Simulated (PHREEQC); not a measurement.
PHREEQC input (ion-association model, phreeqc.dat):

```
SOLUTION 1
  temp 20
  units mol/kgw
  pH 7 charge
  S(6) 0.22
  Zn 0.22
END
```

Output (species under 1e-12 mol/kgw left out):

```
Initial solution 1.

-----------------------------Solution composition------------------------------

	Elements           Molality       Moles

	S(6)              2.200e-01   2.200e-01
	Zn                2.200e-01   2.200e-01

----------------------------Description of solution----------------------------

                                       pH  =   5.548      Charge balance
                                       pe  =   4.000
    Specific Conductance (µS/cm,  20°C)  = 10583
                        Density (g/cm³)  =   1.03383
                               Volume (L)  =   1.00163
                        Activity of water  =   0.995
                 Ionic strength (mol/kgw)  =   4.252e-01
                       Mass of water (kg)  =   1.000e+00
                 Total alkalinity (eq/kg)  =  -1.017e-14
                       Temperature (°C)  =  20.00
                  Electrical balance (eq)  =   3.693e-10
 Percent error, 100*(Cat-|An|)/(Cat+|An|)  =   0.00
                               Iterations  =   7
                                  Total H  = 1.110125e+02
                                  Total O  = 5.638623e+01

----------------------------Distribution of species----------------------------

                                               Log       Log       Log    mole V
   Species          Molality    Activity  Molality  Activity     Gamma  cm³/mol

   H+              3.674e-06   2.834e-06    -5.435    -5.548    -0.113      0.00
   OH-             3.712e-09   2.404e-09    -8.430    -8.619    -0.189     -3.31
   H2O             5.551e+01   9.951e-01     1.744    -0.002     0.000     18.05
S(6)          2.200e-01
   ZnSO4           7.617e-02   8.401e-02    -1.118    -1.076     0.043     22.58
   SO4-2           6.876e-02   1.523e-02    -1.163    -1.817    -0.655     16.03
   Zn(SO4)2-2      3.753e-02   1.081e-02    -1.426    -1.966    -0.540    -11.76
   HSO4-           5.145e-06   3.770e-06    -5.289    -5.424    -0.135     40.44
Zn            2.200e-01
   Zn+2            1.063e-01   2.448e-02    -0.974    -1.611    -0.638    -23.97
   ZnSO4           7.617e-02   8.401e-02    -1.118    -1.076     0.043     22.58
   Zn(SO4)2-2      3.753e-02   1.081e-02    -1.426    -1.966    -0.540    -11.76
   ZnOH+           8.747e-06   6.408e-06    -5.058    -5.193    -0.135     (0)
   Zn(OH)2         3.446e-08   3.800e-08    -7.463    -7.420     0.043     (0)

------------------------------Saturation indices-------------------------------

  Phase               SI** log IAP   log K(293 K,   1 atm)

  H2(g)           -19.14    -22.22   -3.09  H2
  H2O(g)           -1.64     -0.00    1.63  H2O
  O2(g)           -46.72    -49.58   -2.85  O2
  Zn(OH)2(e)       -2.02      9.48   11.50  Zn(OH)2

**For a gas, SI = log10(fugacity). Fugacity = pressure * phi / 1 atm.
  For ideal gases, phi = 1.
```

Precipitation was switched off in this run. Rows of some solids may be left out of the saturation table. The pe isn't typed and stays at its default of 4, so the indices of metals, sulfur and redox gases mean little. The printed conductance leaves out ions that have no diffusion coefficient in the database.
